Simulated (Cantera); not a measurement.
An isothermal, constant-pressure homogeneous reactor starts with C₂H₄ : O₂ : N₂ = 0.0023 : 0.0075 : 1 (molar parts), at 1500 K and 1.00 bar. Integrator tolerance rtol = 1e-08.

Model: GRI-Mech 3.0 (53 species, 325 reactions), integrated in Cantera. GRI-Mech 3.0 was tuned for natural gas; its chemistry of ethylene as a main component is partial and can be far from experiment.

**Question.** What does this change do: 0.0036 parts CH4 added?

**Answer.** 
```tsv
quantity	before	after
x(C₂H₄) at 200 s	<1e-12 (gas-phase equilibrium <1e-12)	3.55e-8 (gas-phase equilibrium <1e-12)
x(O₂) at 200 s	0.000588 (gas-phase equilibrium 0.000558)	2.02e-12 (gas-phase equilibrium 1.95e-12)
x(HCN) at 200 s	<1e-12 (gas-phase equilibrium <1e-12)	3.96e-6 (gas-phase equilibrium 1.74e-9)
x(CH₄) at 200 s	<1e-12 (gas-phase equilibrium <1e-12)	3.78e-5 (gas-phase equilibrium 1.64e-12)
x(HO₂) at 200 s	5.04e-10 (gas-phase equilibrium 4.85e-10)	<1e-12 (gas-phase equilibrium <1e-12)
```
